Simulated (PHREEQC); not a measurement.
PHREEQC input (ion-association model, wateq4f.dat):

```
SOLUTION 1
  temp 25
  units mol/kgw
  pH 7 charge
  S(6) 8.1e-05
  Ag 0.000162
END
```

Output:

```
Initial solution 1.

-----------------------------Solution composition------------------------------

	Elements           Molality       Moles

	Ag                1.620e-04   1.620e-04
	S(6)              8.100e-05   8.100e-05

----------------------------Description of solution----------------------------

                                       pH  =   6.998      Charge balance
                                       pe  =   4.000
                        Activity of water  =   1.000
                 Ionic strength (mol/kgw)  =   2.426e-04
                       Mass of water (kg)  =   1.000e+00
                 Total alkalinity (eq/kg)  =  -1.318e-20
                       Temperature (°C)  =  25.00
                  Electrical balance (eq)  =  -8.989e-15
 Percent error, 100*(Cat-|An|)/(Cat+|An|)  =  -0.00
                               Iterations  =   3
                                  Total H  = 1.110124e+02
                                  Total O  = 5.550654e+01

----------------------------Distribution of species----------------------------

                                               Log       Log       Log    mole V
   Species          Molality    Activity  Molality  Activity     Gamma  cm³/mol

   H+              1.023e-07   1.005e-07    -6.990    -6.998    -0.008      0.00
   OH-             1.014e-07   9.962e-08    -6.994    -7.002    -0.008     (0)
   H2O             5.551e+01   1.000e+00     1.744    -0.000     0.000     18.07
Ag            1.620e-04
   Ag+             1.618e-04   1.589e-04    -3.791    -3.799    -0.008     (0)
   AgSO4-          2.372e-07   2.330e-07    -6.625    -6.633    -0.008     (0)
   AgOH            1.581e-09   1.581e-09    -8.801    -8.801     0.000     (0)
   Ag(OH)2-        1.602e-14   1.573e-14   -13.795   -13.803    -0.008     (0)
H(0)          1.430e-25
   H2              7.148e-26   7.149e-26   -25.146   -25.146     0.000     (0)
O(0)          0.000e+00
   O2              0.000e+00   0.000e+00   -42.088   -42.088     0.000     (0)
S(6)          8.100e-05
   SO4-2           8.076e-05   7.520e-05    -4.093    -4.124    -0.031     (0)
   AgSO4-          2.372e-07   2.330e-07    -6.625    -6.633    -0.008     (0)
   HSO4-           7.479e-10   7.347e-10    -9.126    -9.134    -0.008     (0)

------------------------------Saturation indices-------------------------------

  Phase               SI** log IAP   log K(298 K,   1 atm)

  Ag2O             -6.18      6.40   12.58  Ag2O
  AgMetal           5.71     -7.80  -13.51  Ag
  H2(g)           -22.00    -25.15   -3.15  H2
  H2O(g)           -1.51     -0.00    1.51  H2O
  O2(g)           -39.20    -42.09   -2.89  O2

**For a gas, SI = log10(fugacity). Fugacity = pressure * phi / 1 atm.
  For ideal gases, phi = 1.
```

Precipitation was switched off in this run. Rows of some solids may be left out of the saturation table. The pe isn't typed and stays at its default of 4, so the indices of metals, sulfur and redox gases mean little.
